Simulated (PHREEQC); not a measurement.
Predominance of Ca at 10 °C: total Ca 2e-06 mol/kgw, in an inert sodium salt; pH is set by adding NaOH or an inert acid, and the ionic strength runs from 0.010 to 0.51 mol/kgw over the map. No CO2 enters from the air. The second axis is log10 of total P in mol/kgw; Ca is present as Ca, under 0.21 atm of O2. Only these solids could form: Portlandite, Hydroxyapatite.  Each point names the form that holds most of the Ca.

Equilibrium calculation in PHREEQC: ion-association model, wateq4f.dat.

```
log total P | pH from 1 to 13 in steps of 0.75
  -1.2 | a a a a a a a a d d d b b b b b b
 -1.53 | a a a a a a a a a d d b b b b b b
 -1.87 | a a a a a a a a a a a b b b b b b
  -2.2 | a a a a a a a a a a a b b b b b b
 -2.53 | a a a a a a a a a a a b b b b b b
 -2.87 | a a a a a a a a a a a a b b b b b
  -3.2 | a a a a a a a a a a a a b b b b b
 -3.53 | a a a a a a a a a a a a a b b b b
 -3.87 | a a a a a a a a a a a a a b b b b
  -4.2 | a a a a a a a a a a a a a b b b c
 -4.53 | a a a a a a a a a a a a a a c c c
 -4.87 | a a a a a a a a a a a a a a c c c
  -5.2 | a a a a a a a a a a a a a a c c c
```

Key: a = Ca+2, b = CaPO4-, c = Hydroxyapatite (solid), d = CaHPO4 (aq).

Phases and species missing from the database can't appear, and slow reactions may keep a real system off this map. H3PO4, which wateq4f.dat lacks, is added to it with the constant of phreeqc.dat. Constants without temperature data keep their 25 °C values here.
